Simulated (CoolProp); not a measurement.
The fluid at 298.15 K and 0.00533 MPa expands adiabatically to 0.000519 MPa with isentropic efficiency 1. The same conditions are run with several fluids, on thermodynamics alone (safety and materials aside).

Model: reference Helmholtz-energy equation of state of each fluid (acetone: Lemmon 2006; ethylene: Smukala 2000; CHF3 (R23): Penoncello 2003; cis-2-butene: Lemmon 2005), in CoolProp.

Task: Rank acetone, ethylene, CHF3 (R23), cis-2-butene by work (kJ/kg), highest first.

Result: ethylene (162), cis-2-butene (90.7), acetone (86.7), CHF3 (R23) (67.7)

```tsv
fluid	final temperature (K)	final phase	final density (kg/m³)
acetone	229.0	two-phase, vapour fraction 0.992	0.0160
ethylene	178.3	gas	0.00982
CHF3 (R23)	194.7	gas	0.0225
cis-2-butene	229.0	gas	0.0153
```
